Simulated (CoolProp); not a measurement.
A simple Rankine cycle with isopentane: condensing at 295.15 K, boiler at 2.82 MPa, turbine inlet 450.6 K, turbine efficiency 0.6, pump efficiency 0.8, no recuperator. Each further row changes one setting.

The numbers come from the reference Helmholtz-energy equation of state, Lemmon 2006 in CoolProp. It is a short technical equation, of lower accuracy than the large ones.

```csv
case,thermal efficiency (%),net work (kJ/kg),heat in (kJ/kg),turbine exit temperature (K),volume ratio over the turbine
as stated,13.3,(withheld),564,371.8,53.4
turbine inlet 470.6 K,13.3,84.7,636,(withheld),(withheld)
condensing temperature 287.15 K,14.1,(withheld),(withheld),368.0,(withheld)
boiler pressure 1.97 MPa,12.6,76.8,(withheld),393.5,28.1
turbine efficiency 0.5,10.9,61.7,564,378.4,(withheld)
```

Task: Some entries are withheld; supply them.

Result: 
- as stated, net work (kJ/kg): 75.2
- turbine inlet 470.6 K, turbine exit temperature (K): 401.9
- turbine inlet 470.6 K, volume ratio over the turbine: 44.2
- condensing temperature 287.15 K, net work (kJ/kg): 82.1
- condensing temperature 287.15 K, heat in (kJ/kg): 582
- condensing temperature 287.15 K, volume ratio over the turbine: 71.6
- boiler pressure 1.97 MPa, heat in (kJ/kg): 610
- turbine efficiency 0.5, volume ratio over the turbine: 54.4
